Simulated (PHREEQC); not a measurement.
PHREEQC input (ion-association model, phreeqc.dat):

```
SOLUTION 1
  temp 10
  pressure 300
  units mmol/kgw
  pH 7 charge
  S(6) 6.1
  Cu(2) 6.1
  B 0.45
  F 1.8
  Cl 8.7
  K 8.7
END
```

Output (species under 1e-08 mol/kgw left out):

```
Initial solution 1.

-----------------------------Solution composition------------------------------

	Elements           Molality       Moles

	B                 4.500e-04   4.500e-04
	Cl                8.700e-03   8.700e-03
	Cu(2)             6.100e-03   6.100e-03
	F                 1.800e-03   1.800e-03
	K                 8.700e-03   8.700e-03
	S(6)              6.100e-03   6.100e-03

----------------------------Description of solution----------------------------

                                       pH  =   3.090      Charge balance
                                       pe  =   4.000
    Specific Conductance (µS/cm,  10°C)  = 1794
                        Density (g/cm³)  =   1.01527
                               Volume (L)  =   0.98662
                        Activity of water  =   0.999
                 Ionic strength (mol/kgw)  =   2.959e-02
                       Mass of water (kg)  =   1.000e+00
                 Total alkalinity (eq/kg)  =  -1.800e-03
                       Temperature (°C)  =  10.00
                           Pressure (atm)  = 300.00
                  Electrical balance (eq)  =   8.229e-12
 Percent error, 100*(Cat-|An|)/(Cat+|An|)  =   0.00
                               Iterations  =   8
                                  Total H  = 1.110154e+02
                                  Total O  = 5.553187e+01

----------------------------Distribution of species----------------------------

                                               Log       Log       Log    mole V
   Species          Molality    Activity  Molality  Activity     Gamma  cm³/mol

   H+              9.249e-04   8.128e-04    -3.034    -3.090    -0.056      0.00
   H2O             5.551e+01   9.995e-01     1.744    -0.000     0.000     17.77
B             4.500e-04
   H3BO3           4.064e-04   4.092e-04    -3.391    -3.388     0.003     37.25
   BF4-            2.129e-05   1.822e-05    -4.672    -4.740    -0.068     (0)
   BF2(OH)2-       1.241e-05   1.062e-05    -4.906    -4.974    -0.068     (0)
   BF3OH-          9.645e-06   8.252e-06    -5.016    -5.083    -0.068     (0)
   BF(OH)3-        2.138e-07   1.829e-07    -6.670    -6.738    -0.068     (0)
Cl            8.700e-03
   Cl-             8.674e-03   7.388e-03    -2.062    -2.131    -0.070     17.80
   CuCl+           2.617e-05   2.232e-05    -4.582    -4.651    -0.069      5.67
   CuCl2           8.940e-08   9.001e-08    -7.049    -7.046     0.003      8.95
Cu(2)         6.100e-03
   Cu+2            5.044e-03   2.818e-03    -2.297    -2.550    -0.253    -23.54
   CuSO4           9.986e-04   1.005e-03    -3.001    -2.998     0.003     10.72
   CuF+            3.142e-05   2.688e-05    -4.503    -4.571    -0.068     (0)
   CuCl+           2.617e-05   2.232e-05    -4.582    -4.651    -0.069      5.67
   CuCl2           8.940e-08   9.001e-08    -7.049    -7.046     0.003      8.95
   CuOH+           3.771e-08   3.217e-08    -7.424    -7.493    -0.069     (0)
F             1.800e-03
   F-              9.735e-04   8.274e-04    -3.012    -3.082    -0.071     -0.66
   HF              6.523e-04   6.567e-04    -3.186    -3.183     0.003     12.37
   CuF+            3.142e-05   2.688e-05    -4.503    -4.571    -0.068     (0)
   BF4-            2.129e-05   1.822e-05    -4.672    -4.740    -0.068     (0)
   BF2(OH)2-       1.241e-05   1.062e-05    -4.906    -4.974    -0.068     (0)
   BF3OH-          9.645e-06   8.252e-06    -5.016    -5.083    -0.068     (0)
   HF2-            1.858e-06   1.590e-06    -5.731    -5.799    -0.068     21.46
   BF(OH)3-        2.138e-07   1.829e-07    -6.670    -6.738    -0.068     (0)
K             8.700e-03
   K+              8.599e-03   7.316e-03    -2.066    -2.136    -0.070      9.58
   KSO4-           1.012e-04   8.716e-05    -3.995    -4.060    -0.065     33.25
S(6)          6.100e-03
   SO4-2           4.875e-03   2.648e-03    -2.312    -2.577    -0.265     10.45
   CuSO4           9.986e-04   1.005e-03    -3.001    -2.998     0.003     10.72
   HSO4-           1.254e-04   1.073e-04    -3.902    -3.969    -0.068     38.58
   KSO4-           1.012e-04   8.716e-05    -3.995    -4.060    -0.065     33.25

------------------------------Saturation indices-------------------------------

  Phase               SI** log IAP   log K(283 K, 300 atm)

  H2(g)           -14.21    -17.42   -3.21  H2
  H2O(g)           -1.81     -0.00    1.81  H2O
  O2(g)           -59.99    -62.92   -2.93  O2
  Sylvite          -5.14     -4.27    0.88  KCl

**For a gas, SI = log10(fugacity). Fugacity = pressure * phi / 1 atm.
  For ideal gases, phi = 1.
```

No solid was allowed to form. Under pressure, the constants of complexes without a molar volume in the database are unreliable. Away from 25 °C the constants follow the database's enthalpies or fits; those with neither stay at their 25 °C values. Real BF4- forms and hydrolyses slowly; the run takes it at equilibrium. Rows of some solids may be left out of the saturation table. The pe isn't typed and stays at its default of 4, so the indices of metals, sulfur and redox gases mean little. Solids whose constants lack an enthalpy keep their 25 °C log K in the table. Solids without a molar volume get a wrong pressure term in the table.
